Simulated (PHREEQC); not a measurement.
PHREEQC input (ion-association model, wateq4f.dat):

```
SOLUTION 1
  temp 85
  units mol/kgw
  pH 7 charge
  C(4) 0.0018
  K 0.0075
  N(5) 0.0039
END
```

Output (species under 1e-10 mol/kgw left out):

```
Initial solution 1.

-----------------------------Solution composition------------------------------

	Elements           Molality       Moles

	C(4)              1.800e-03   1.800e-03
	K                 7.500e-03   7.500e-03
	N(5)              3.900e-03   3.900e-03

----------------------------Description of solution----------------------------

                                       pH  =   9.585      Charge balance
                                       pe  =   4.000
                        Activity of water  =   1.000
                 Ionic strength (mol/kgw)  =   8.004e-03
                       Mass of water (kg)  =   1.000e+00
                 Total alkalinity (eq/kg)  =   3.600e-03
                       Total CO2 (mol/kg)  =   1.800e-03
                       Temperature (°C)  =  85.00
                  Electrical balance (eq)  =  -2.434e-15
 Percent error, 100*(Cat-|An|)/(Cat+|An|)  =  -0.00
                               Iterations  =   9
                                  Total H  = 1.110150e+02
                                  Total O  = 5.552461e+01

----------------------------Distribution of species----------------------------

                                               Log       Log       Log    mole V
   Species          Molality    Activity  Molality  Activity     Gamma  cm³/mol

   OH-             1.297e-03   1.165e-03    -2.887    -2.934    -0.047     (0)
   H+              2.853e-10   2.598e-10    -9.545    -9.585    -0.041      0.00
   H2O             5.551e+01   9.998e-01     1.744    -0.000     0.000     18.60
C(4)          1.800e-03
   HCO3-           1.296e-03   1.170e-03    -2.888    -2.932    -0.044     (0)
   CO3-2           5.037e-04   3.345e-04    -3.298    -3.476    -0.178     (0)
   CO2             6.902e-07   6.915e-07    -6.161    -6.160     0.001     (0)
K             7.500e-03
   K+              7.500e-03   6.736e-03    -2.125    -2.172    -0.047     (0)
N(5)          3.900e-03
   NO3-            3.900e-03   3.497e-03    -2.409    -2.456    -0.047     (0)

------------------------------Saturation indices-------------------------------

  Phase               SI** log IAP   log K(358 K,   1 atm)

  CO2(g)           -4.24     -6.16   -1.92  CO2
  H2(g)           -27.17    -30.54   -3.37  H2
  H2O(g)           -0.22     -0.00    0.22  H2O
  O2(g)           -12.08    -15.19   -3.11  O2

**For a gas, SI = log10(fugacity). Fugacity = pressure * phi / 1 atm.
  For ideal gases, phi = 1.
```

This is a speciation only: nothing precipitates in the calculation. At this temperature some constants are extrapolated from 25 °C, and those without enthalpy data are left unchanged. Rows of some solids may be left out of the saturation table. The pe isn't typed and stays at its default of 4, so the indices of metals, sulfur and redox gases mean little. Solids whose constants lack an enthalpy keep their 25 °C log K in the table.
